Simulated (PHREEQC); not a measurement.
Predominance of As at 25 °C: total As 1e-06 mol/kgw, in an inert sodium salt; pH is set by adding NaOH or an inert acid, and the ionic strength runs from 0.10 to 0.24 mol/kgw over the map. No CO2 enters from the air. The second axis is pe, inside the stability field of water, with full redox equilibrium. Only these solids could form: Arsenolite, As_native.  Each point names the form that holds most of the As.

Model: ion-association model, wateq4f.dat, run in PHREEQC.

**Question.** At pe = -1, how does the predominant form change with pH (grid from 2 to 13, step 1)?

**Answer.** As_native (solid) at pH 2 to 3; H3AsO3 (aq) at pH 4 to 7; HAsO4-2 at pH 8 to 11; AsO4-3 at pH 12 to 13.

Phases and species missing from the database can't appear, and slow reactions may keep a real system off this map.
